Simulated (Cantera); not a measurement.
## Thermodynamics of roasting and sulfation, feed FeS2 + H2S + O2

Charge: 1 mol FeS2, 0.055 mol H2S, a varied amount of O2, equilibrated at 10000 Pa.

Equilibrium computed with Cantera from the NASA thermochemical tables; the gas is ideal and each condensed phase is pure. Candidate condensed phases: Fe, FeO, Fe(OH)2, Fe(OH)3, FeS, FeSO4, FeS2, Fe2O3, Fe2(SO4)3, Fe3O4, H2O, H2SO4, S; 22 gas species. Metal and sulfide melt together well below either melting point, which pure phases cannot show. Mutual solubility and eutectic melting of coexisting phases are not modelled. The tables' stoichiometric FeO is somewhat more stable than real wüstite, so its field is too wide. FeO, FeS: taken at fixed stoichiometry. Kinetics and transport are ignored.

### Question
Map the stable condensed phases over T = 1048, 1073, 1098, 1123, 1148, 1173, 1198, 1223, 1248, 1273, 1298, 1323, 1348 K and n(O2) in mol = 0.47, 0.64, 0.89, 1.2, 1.7, 2.3, 3.2.

### Answer
```
T in K \ n(O2) in mol
         0.47 0.64 0.89  1.2  1.7  2.3  3.2
   1348     A    A    B    B    B    C    D
   1323     A    A    E    E    E    E    D
   1298     A    A    E    E    E    E    D
   1273     A    A    E    E    E    E    D
   1248     A    A    A    E    E    E    D
   1223     A    A    A    E    E    E    D
   1198     A    A    A    E    E    E    D
   1173     A    A    A    E    E    E    D
   1148     A    A    A    E    E    E    D
   1123     A    A    A    E    E    E    D
   1098     A    A    A    E    E    E    D
   1073     A    A    A    E    E    E    D
   1048     A    A    A    E    E    E    D
```
A: FeS; B: FeO + FeS; C: FeO + Fe3O4; D: Fe2O3; E: FeS + Fe3O4.
